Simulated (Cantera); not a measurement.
A perfectly stirred reactor is fed with C2H6 : O2 : N2 = 1 : 7.29 : 27.4 (molar parts), equivalence ratio 0.48, at 5.00 bar; it is adiabatic with a 525 K inlet, and is followed from long to short residence time, starting on the burning branch (τ in s: 0.4, 0.093, 0.022, 0.005, 0.0012, 0.00027, 6.3e-05, 1.5e-05, 3.4e-06).

Detailed kinetics in Cantera: GRI-Mech 3.0 (53 species, 325 reactions).

One state of this run: T (K) = 1642; x C2H6 = 3.75e-6; x O2 = 0.105; x C2H2 = 3.37e-6; x C2H4 = 1.21e-5; x H = 2.80e-6; x CH2CO = 7.61e-6; x HCO = 9.86e-9. x: mole fraction; the columns are a selection and need not sum to one.

Problem. Which value of τ (s) does it belong to?
A) 0.0050
B) 0.022
C) 0.0012
D) 3.4e-6

Solution. B, 0.022
